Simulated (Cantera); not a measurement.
Charge: 1 mol acetone, 2.5 mol H2O, 1.8 mol N2, equilibrated at 2127 °C and 0.000840 bar.

These are equilibrium values from Cantera (NASA tables, ideal gas, pure condensed phases), not measurements of a reactor. Candidate condensed phases: C, C6H6, C7H8, C8H18, H2O; 136 gas species. The feed counts by its element totals alone. Rates play no part.

Base state: H 0.289, H2 0.278, CO 0.243, N2 0.148, H2O 0.0276, OH 0.00528, CO2 0.00408, O 0.00368 (mole fractions); condensed: gas only.

**Question.** What changes in the equilibrium state with this change: temperature from 2127 °C to 300 °C?

**Answer.** 
```csv
species,before,after
H2,0.278,0.432
N2,0.148,0.223
H2O,0.0276,0.184
H,0.289,<1e-9
CO,0.243,0.00697
CH4,<1e-9,0.0324
CO2,0.00408,0.121
OH,0.00528,<1e-9
O,0.00368,<1e-9
NO,0.000223,<1e-9
"C(graphite), mol",0,1.70
```

**Question.** What changes in the equilibrium state with this change: pressure from 0.000840 bar to 0.0590 bar?

**Answer.** 
```tsv
species	before	after
H2	0.278	0.457
CO	0.243	0.280
N2	0.148	0.171
H	0.289	0.0443
H2O	0.0276	0.0422
O2	0.000151	1.86e-6
O	0.00368	4.88e-5
NO	0.000223	2.66e-5
OH	0.00528	0.000752
```
